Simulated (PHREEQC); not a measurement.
PHREEQC input (ion-association model, phreeqc.dat):

```
SOLUTION 1
  temp 20
  units mmol/kgw
  pH 7 charge
  C(4) 2.2
  K 2.2
  Na 60
  Cl 31
END
```

Output (species under 1e-08 mol/kgw left out):

```
Initial solution 1.

-----------------------------Solution composition------------------------------

	Elements           Molality       Moles

	C(4)              2.200e-03   2.200e-03
	Cl                3.100e-02   3.100e-02
	K                 2.200e-03   2.200e-03
	Na                6.000e-02   6.000e-02

----------------------------Description of solution----------------------------

                                       pH  =  12.495      Charge balance
                                       pe  =   4.000
    Specific Conductance (µS/cm,  20°C)  = 8409
                        Density (g/cm³)  =   1.00097
                               Volume (L)  =   1.00218
                        Activity of water  =   0.998
                 Ionic strength (mol/kgw)  =   6.318e-02
                       Mass of water (kg)  =   1.000e+00
                 Total alkalinity (eq/kg)  =   3.120e-02
                       Total CO2 (mol/kg)  =   2.200e-03
                       Temperature (°C)  =  20.00
                  Electrical balance (eq)  =  -1.318e-16
 Percent error, 100*(Cat-|An|)/(Cat+|An|)  =  -0.00
                               Iterations  =  10
                                  Total H  = 1.110392e+02
                                  Total O  = 5.553962e+01

----------------------------Distribution of species----------------------------

                                               Log       Log       Log    mole V
   Species          Molality    Activity  Molality  Activity     Gamma  cm³/mol

   OH-             2.681e-02   2.136e-02    -1.572    -1.670    -0.099     -4.06
   H2O             5.551e+01   9.979e-01     1.744    -0.001     0.000     18.05
C(4)          2.200e-03
   CO3-2           1.587e-03   7.056e-04    -2.800    -3.151    -0.352     -4.90
   NaCO3-          6.066e-04   4.908e-04    -3.217    -3.309    -0.092     -1.06
   HCO3-           6.562e-06   5.359e-06    -5.183    -5.271    -0.088     24.63
   NaHCO3          1.476e-07   1.497e-07    -6.831    -6.825     0.006      1.80
Cl            3.100e-02
   Cl-             3.100e-02   2.481e-02    -1.509    -1.605    -0.097     18.10
K             2.200e-03
   K+              2.200e-03   1.757e-03    -2.658    -2.755    -0.098      9.01
Na            6.000e-02
   Na+             5.939e-02   4.828e-02    -1.226    -1.316    -0.090     -1.45
   NaCO3-          6.066e-04   4.908e-04    -3.217    -3.309    -0.092     -1.06
   NaHCO3          1.476e-07   1.497e-07    -6.831    -6.825     0.006      1.80

------------------------------Saturation indices-------------------------------

  Phase               SI** log IAP   log K(293 K,   1 atm)

  CO2(g)           -9.98    -11.38   -1.41  CO2
  H2(g)           -33.03    -36.12   -3.09  H2
  H2O(g)           -1.63     -0.00    1.63  H2O
  Halite           -4.49     -2.92    1.57  NaCl
  O2(g)           -18.93    -21.79   -2.85  O2
  Sylvite          -5.24     -4.36    0.87  KCl

**For a gas, SI = log10(fugacity). Fugacity = pressure * phi / 1 atm.
  For ideal gases, phi = 1.
```

Precipitation was switched off in this run. Rows of some solids may be left out of the saturation table. The pe isn't typed and stays at its default of 4, so the indices of metals, sulfur and redox gases mean little.
